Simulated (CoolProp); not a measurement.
A single-stage vapour-compression cycle with the fluid: evaporating at 270.15 K (dew point), condensing at 329.15 K (bubble point), superheat 5 K, subcooling 0 K, compressor efficiency 0.7, no pressure losses. The same conditions are run with several fluids, on thermodynamics alone (safety and materials aside).

Model: reference Helmholtz-energy equation of state of each fluid (R404A: Lemmon 2003; R410A: Lemmon 2003; trans-2-butene: Lemmon 2005; CF3OCH3 (HFE-143m): Akasaka 2012; propane: Lemmon 2009; n-pentane: Thol 2019), in CoolProp. Blends and air are pseudo-pure fits.

```tsv
fluid	cooling COP	pressure ratio	discharge temperature (K)	refrigerating effect (kJ/kg)	volumetric capacity (kJ/m³)
R404A	1.77	4.85	350.6	80.3	2150
R410A	1.95	4.86	374.0	127	3400
trans-2-butene	2.49	6.46	352.0	278	616
CF3OCH3 (HFE-143m)	2.21	5.64	347.6	117	1280
propane	2.17	4.50	352.8	225	2070
n-pentane	2.48	8.97	340.0	257	175
```
